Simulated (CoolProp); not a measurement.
A single-stage vapour-compression cycle with the fluid: evaporating at 306.15 K (dew point), condensing at 333.15 K (bubble point), superheat 10 K, subcooling 2 K, compressor efficiency 0.85, no pressure losses. The same conditions are run with several fluids, on thermodynamics alone (safety and materials aside).

Model: reference Helmholtz-energy equation of state of each fluid (propyne: Polt 1992; R115: Lemmon 2016; dimethyl carbonate: Zhou 2011; 1-butene: Lemmon 2005; c-C4F8 (RC318): Platzer 1990; acetone: Lemmon 2006), in CoolProp. The equations of Platzer and Polt are older, rougher fits.

Question: Rank propyne, R115, dimethyl carbonate, 1-butene, c-C4F8 (RC318), acetone by cooling COP, highest first.

Answer: dimethyl carbonate (9.09), acetone (9.01), 1-butene (8.63), propyne (8.54), c-C4F8 (RC318) (8.02), R115 (7.13)

```json
[
 {"fluid": "propyne", "pressure ratio": "1.98", "discharge temperature (K)": "353.9", "refrigerating effect (kJ/kg)": "409", "volumetric capacity (kJ/m³)": "5120"},
 {"fluid": "R115", "pressure ratio": "1.86", "discharge temperature (K)": "341.5", "refrigerating effect (kJ/kg)": "67.3", "volumetric capacity (kJ/m³)": "5500"},
 {"fluid": "dimethyl carbonate", "pressure ratio": "3.23", "discharge temperature (K)": "349.6", "refrigerating effect (kJ/kg)": "380", "volumetric capacity (kJ/m³)": "141"},
 {"fluid": "1-butene", "pressure ratio": "2.02", "discharge temperature (K)": "344.1", "refrigerating effect (kJ/kg)": "308", "volumetric capacity (kJ/m³)": "2720"},
 {"fluid": "c-C4F8 (RC318)", "pressure ratio": "2.09", "discharge temperature (K)": "334.5", "refrigerating effect (kJ/kg)": "79.8", "volumetric capacity (kJ/m³)": "2720"},
 {"fluid": "acetone", "pressure ratio": "2.69", "discharge temperature (K)": "357.0", "refrigerating effect (kJ/kg)": "485", "volumetric capacity (kJ/m³)": "473"}
]
```
